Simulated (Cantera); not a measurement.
An isothermal, constant-pressure homogeneous reactor starts with 1.56 % C2H6, 0.645 % O2, 97.8 % N2, equivalence ratio 8.5, at 1250 K and 1.00 atm.

Computed with Cantera and GRI-Mech 3.0 (53 species, 325 reactions). GRI-Mech 3.0 stops at C3 and has no aromatics, soot or wall deposition, so with more carbon than oxygen in the feed, carbon stays in small species such as C2H2 where larger ones or solid carbon would form.

x: mole fraction; the columns are a selection and need not sum to one.

```csv
t (s),x C2H6,x O2,x H2,x N2O,x HCN
0.000100,0.0156,0.00645,5.66e-6,<1e-12,<1e-12
0.000256,0.0155,0.00644,7.39e-5,9.71e-12,<1e-12
0.000654,0.0148,0.00637,0.000662,1.15e-10,4.59e-12
0.00167,0.0120,0.00603,0.00303,4.90e-10,5.94e-11
0.00428,…,…,…,…,8.37e-10
0.0109,0.000441,0.00117,0.0169,2.45e-9,9.82e-9
0.0280,8.02e-5,0.000318,0.0194,2.43e-9,1.34e-8
0.0715,…,…,0.0207,…,1.38e-8
0.183,1.18e-5,4.39e-5,0.0218,1.75e-9,1.39e-8
0.468,5.89e-6,1.55e-5,0.0226,1.18e-9,1.39e-8
1.20,3.18e-6,4.14e-6,0.0232,5.24e-10,1.39e-8
3.06,2.05e-6,5.20e-7,0.0235,8.04e-11,1.39e-8
7.82,1.79e-6,6.87e-9,0.0236,<1e-12,1.40e-8
20.0,1.77e-6,<1e-12,0.0236,<1e-12,1.40e-8
```

Complete the blanks.


- 0.00428, x C2H6: 0.00499
- 0.00428, x O2: 0.00443
- 0.00428, x H2: 0.00963
- 0.00428, x N2O: 1.45e-9
- 0.0715, x C2H6: 2.68e-5
- 0.0715, x O2: 0.000115
- 0.0715, x N2O: 2.16e-9
